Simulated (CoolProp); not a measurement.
The fluid at 212.8 K and 0.00414 MPa is compressed adiabatically to 0.0175 MPa with isentropic efficiency 0.75. The same conditions are run with several fluids, on thermodynamics alone (safety and materials aside).

Values from CoolProp's reference Helmholtz-energy equation of state of each fluid (sulfur dioxide: Gao 2016; dimethyl ether: Wu 2011; R142b: Lemmon 2006; R13: Platzer 1990; R1234ze(E): Thol 2016). The equations of Platzer and Polt are older, rougher fits.

Q: Rank sulfur dioxide, dimethyl ether, R142b, R13, R1234ze(E) by work (kJ/kg), highest first.

A: dimethyl ether (81.8), sulfur dioxide (62.3), R142b (36.7), R13 (36.1), R1234ze(E) (31.9)

| fluid | final temperature (K) | final density (kg/m³) |
|---|---|---|
| sulfur dioxide | 316.1 | 0.428 |
| dimethyl ether | 276.7 | 0.352 |
| R142b | 264.4 | 0.805 |
| R13 | 276.3 | 0.797 |
| R1234ze(E) | 254.7 | 0.949 |
